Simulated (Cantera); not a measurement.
Premixed flame

A freely propagating, adiabatic, planar premixed flame of C2H4 : O2 : N2 = 1 : 4.41 : 16.3 (molar parts), equivalence ratio 0.68, unburnt at 575 K and 9.87 atm; mixture-averaged transport, grid criteria slope 0.08 and curve 0.16, no radiation.

Model: GRI-Mech 3.0 (53 species, 325 reactions), integrated in Cantera. GRI-Mech 3.0 was tuned for natural gas; its chemistry of ethylene as a main component is partial and can be far from experiment. Burning velocities carry a grid error of a few per cent, more on coarse grids.

| z (mm) | T (K) | u (m/s) | x C2H4 | x O2 | x NO | x CO2 | x NO2 | x CO |
|---|---|---|---|---|---|---|---|---|
| -0.137 | 575 | 0.768 | 0.0460 | 0.203 | <1e-8 | 1.11e-6 | <1e-8 | 1.18e-5 |
| -0.0914 | 577 | 0.771 | 0.0460 | 0.203 | <1e-8 | 8.99e-6 | <1e-8 | 7.50e-5 |
| -0.0685 | 585 | 0.781 | 0.0459 | 0.202 | <1e-8 | 4.94e-5 | <1e-8 | 0.000322 |
| -0.0457 | 630 | 0.844 | 0.0448 | 0.198 | 1.07e-8 | 0.000440 | 5.79e-8 | 0.00200 |
| -0.0228 | 911 | 1.23 | 0.0357 | 0.174 | 2.30e-7 | 0.00469 | 3.28e-7 | 0.0136 |
| -0.0114 | 1264 | 1.72 | 0.0206 | 0.143 | 1.04e-6 | 0.0130 | 2.48e-7 | 0.0295 |
| 0 | 1632 | 2.24 | 0.00481 | 0.108 | 2.57e-6 | 0.0275 | 6.28e-8 | 0.0439 |
| 0.0114 | 1831 | 2.51 | 0.000319 | 0.0875 | 4.86e-6 | 0.0437 | 3.06e-8 | 0.0413 |
| 0.0228 | 1927 | 2.63 | 1.07e-5 | 0.0787 | 7.50e-6 | 0.0569 | 3.89e-8 | 0.0312 |
| 0.0457 | 2036 | 2.75 | 1.12e-8 | 0.0712 | 1.22e-5 | 0.0727 | 5.84e-8 | 0.0173 |
| 0.0914 | 2128 | 2.86 | <1e-8 | 0.0666 | 1.86e-5 | 0.0840 | 8.37e-8 | 0.00722 |
| 0.183 | 2178 | 2.91 | <1e-8 | 0.0647 | 2.51e-5 | 0.0892 | 8.72e-8 | 0.00258 |
| 0.366 | 2196 | 2.93 | <1e-8 | 0.0642 | 3.14e-5 | 0.0909 | 7.70e-8 | 0.000993 |
x: mole fraction of selected species; z is measured from the peak of heat release.

The laminar burning velocity comes out as 76.7 cm/s and the thermal thickness is 0.0457 mm. The peak x(CO) comes out as 0.0449. The grid points is 127.
